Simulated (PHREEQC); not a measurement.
Dissolve 0.22 mol/kgw KHSO4 and 0.00027 mol/kgw Ba(OH)2 at 25 °C. Closed to the air; pH follows from the charge balance.

All values are PHREEQC results (ion-association model, phreeqc.dat), not measurements.

No solid was allowed to form.

**Question.** What pH, specific conductance does the model give?

**Answer.** pH 1.18; specific conductance 44200 µS/cm.

**Question.** In which forms is S present?

**Answer.** HSO4- 61 %, SO4-2 30 %, KSO4- 9.2 % of the S.

The solution is supersaturated, for example in Barite, so a real one may precipitate; this is no full list.
